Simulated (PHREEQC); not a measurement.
Predominance of Al at 25 °C: total Al 8e-06 mol/kgw, S(6) 0.014, in an inert sodium salt; pH is set by adding NaOH or an inert acid, and the ionic strength runs from 0.055 to 0.18 mol/kgw over the map. No CO2 enters from the air. The second axis is log10 of total F in mol/kgw; Al is present as Al, under 0.21 atm of O2. The run lets Gibbsite, Basaluminite precipitate or redissolve, and no other solid.  Each point names the form that holds most of the Al.

The numbers come from PHREEQC with the ion-association model, wateq4f.dat.

```
log total F | pH from 1 to 9 in steps of 0.67
  -2.6 | C  C  D  D  D  D  D  D  D  D  A  A  A
 -3.02 | C  C  D  D  D  D  D  D  D  D  A  A  A
 -3.43 | E  C  C  D  D  D  D  D  D  A  A  A  A
 -3.85 | E  C  C  C  C  C  C  C  A  A  A  A  A
 -4.27 | E  E  C  C  C  C  C  C  A  A  A  A  A
 -4.68 | F  E  E  C  C  C  C  A  A  A  A  A  A
  -5.1 | F  B  B  E  E  E  E  A  A  A  A  A  A
 -5.52 | F  B  B  B  B  B  B  A  A  A  A  A  A
 -5.93 | F  B  B  B  B  B  B  A  A  A  A  A  A
 -6.35 | F  B  B  B  B  B  A  A  A  A  A  A  A
 -6.77 | F  B  B  B  B  B  A  A  A  A  A  A  A
 -7.18 | F  B  B  B  B  B  A  A  A  A  A  A  A
  -7.6 | F  B  B  B  B  B  A  A  A  A  A  A  A
```

Key: A = Gibbsite (solid), B = AlSO4+, C = AlF2+, D = AlF3 (aq), E = AlF+2, F = Al+3.

Phases and species missing from the database can't appear, and slow reactions may keep a real system off this map. Fluoro complexes past AlF4- and FeF3 are missing from the database.
